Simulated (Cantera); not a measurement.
Stirred combustor or abatement burner

A perfectly stirred reactor is fed with C₂H₄ : O₂ : N₂ = 1 : 3.3 : 12.4 (molar parts), at 10.0 bar; it is adiabatic with a 475 K inlet, and is followed from long to short residence time, starting on the burning branch (τ in s: 0.031, 0.015, 0.0073, 0.0035, 0.0017, 0.00084, 0.00041, 0.0002, 9.6e-05, 4.7e-05, 2.3e-05).

Computed with Cantera and GRI-Mech 3.0 (53 species, 325 reactions). GRI-Mech 3.0 was tuned for natural gas; its chemistry of ethylene as a main component is partial and can be far from experiment.

```
τ (s)    T (K)    x C₂H₄    x O₂      x NO   x CH₂CO     x CO     x H₂
-------  -----  --------  ------  --------  --------  -------  -------
0.031     2448   4.52e-7  0.0187   0.00464   8.26e-8  0.00747  0.00128
0.015     2448   9.15e-7  0.0192   0.00385   1.71e-7  0.00762  0.00130
0.0073    2447   1.83e-6  0.0197   0.00295   3.53e-7  0.00792  0.00134
0.0035    2443   3.64e-6  0.0205   0.00210   7.41e-7  0.00852  0.00144
0.0017    2434   7.01e-6  0.0214   0.00144   1.54e-6  0.00960  0.00161
0.00084   2417   1.29e-5  0.0225  0.000989   3.17e-6   0.0114  0.00190
0.00041   2390   2.29e-5  0.0241  0.000674   6.62e-6   0.0141  0.00237
0.00020   2352   3.95e-5  0.0262  0.000458   1.38e-5   0.0179  0.00302
9.6e-5    2301   6.82e-5  0.0289  0.000307   2.86e-5   0.0227  0.00387
4.7e-5    2238  0.000118  0.0322  0.000208   5.68e-5   0.0284  0.00484
2.3e-5    2162  0.000215  0.0366  0.000138  0.000112   0.0352  0.00589
```
x: mole fraction; the columns are a selection and need not sum to one.
